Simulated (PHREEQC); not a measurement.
Model water analysis in mmol/kgw, 25 °C, pH 5.97, pe 9.6:

| constituent | mmol/kgw |
|---|---|
| Na | 0.00089 |
| K | 0.000361 |
| Ca | 0.00329 |
| Mg | 0.00145 |
| Cl | 0.000567 |
| S(6) | 0.00381 |
| Alkalinity (meq/kgw) | 0.00268 |
| Zn | 0.00028 |
| Ba | 2.13e-05 |
| Si | 9.21e-05 |
| Li | 0.00024 |
| Br | 0.000288 |

Valence states are taken as typed.

Equilibrium calculation in PHREEQC: ion-association model, wateq4f.dat.

```tsv
quantity	before	after
CO2 (mol/kgw)	8.98e-6	2.81e-5
HCO3- (mol/kgw)	3.75e-6	1.18e-5
CaSO4 (mol/kgw)	2.39e-9	3.66e-8
MgSO4 (mol/kgw)	1.24e-9	1.89e-8
SI of Quartz (SiO2)	-3.06	-2.45
SI of Barite (BaSO4)	-3.14	-1.96
```

**Question.** Which change was made?
A) pH from 5.97 to 6.47 at the same alkalinity
B) all concentrations times 4 at the same typed pH
C) Si from 9.21e-05 to 0.000276 mmol/kgw

**Answer.** B, all concentrations times 4 at the same typed pH

Precipitation was switched off in this run.
